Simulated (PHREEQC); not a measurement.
PHREEQC input (ion-association model, phreeqc.dat):

```
SOLUTION 1
  temp 65
  units mol/kgw
  pH 7 charge
  F 0.17
  K 0.17
END
```

Output (species under 1e-10 mol/kgw left out):

```
Initial solution 1.

-----------------------------Solution composition------------------------------

	Elements           Molality       Moles

	F                 1.700e-01   1.700e-01
	K                 1.700e-01   1.700e-01

----------------------------Description of solution----------------------------

                                       pH  =   7.782      Charge balance
                                       pe  =   4.000
    Specific Conductance (µS/cm,  65°C)  = 35319
                        Density (g/cm³)  =   0.98879
                               Volume (L)  =   1.02132
                        Activity of water  =   0.994
                 Ionic strength (mol/kgw)  =   1.700e-01
                       Mass of water (kg)  =   1.000e+00
                 Total alkalinity (eq/kg)  =  -7.341e-16
                       Temperature (°C)  =  65.00
                  Electrical balance (eq)  =  -1.354e-15
 Percent error, 100*(Cat-|An|)/(Cat+|An|)  =  -0.00
                               Iterations  =   5
                                  Total H  = 1.110125e+02
                                  Total O  = 5.550623e+01

----------------------------Distribution of species----------------------------

                                               Log       Log       Log    mole V
   Species          Molality    Activity  Molality  Activity     Gamma  cm³/mol

   OH-             1.076e-05   7.558e-06    -4.968    -5.122    -0.153     -3.37
   H+              2.088e-08   1.653e-08    -7.680    -7.782    -0.101      0.00
   H2O             5.551e+01   9.942e-01     1.744    -0.003     0.000     18.37
F             1.700e-01
   F-              1.700e-01   1.194e-01    -0.770    -0.923    -0.153     -1.45
   HF              6.166e-06   6.412e-06    -5.210    -5.193     0.017     13.65
   HF2-            4.571e-06   3.365e-06    -5.340    -5.473    -0.133     23.08
K             1.700e-01
   K+              1.700e-01   1.201e-01    -0.770    -0.920    -0.151     10.17

------------------------------Saturation indices-------------------------------

  Phase               SI** log IAP   log K(338 K,   1 atm)

  H2(g)           -23.73    -26.87   -3.14  H2
  H2O(g)           -0.61     -0.00    0.61  H2O
  O2(g)           -24.19    -27.27   -3.08  O2

**For a gas, SI = log10(fugacity). Fugacity = pressure * phi / 1 atm.
  For ideal gases, phi = 1.
```

No solid was allowed to form. Away from 25 °C the constants follow the database's enthalpies or fits; those with neither stay at their 25 °C values. Rows of some solids may be left out of the saturation table. The pe isn't typed and stays at its default of 4, so the indices of metals, sulfur and redox gases mean little. Solids whose constants lack an enthalpy keep their 25 °C log K in the table.
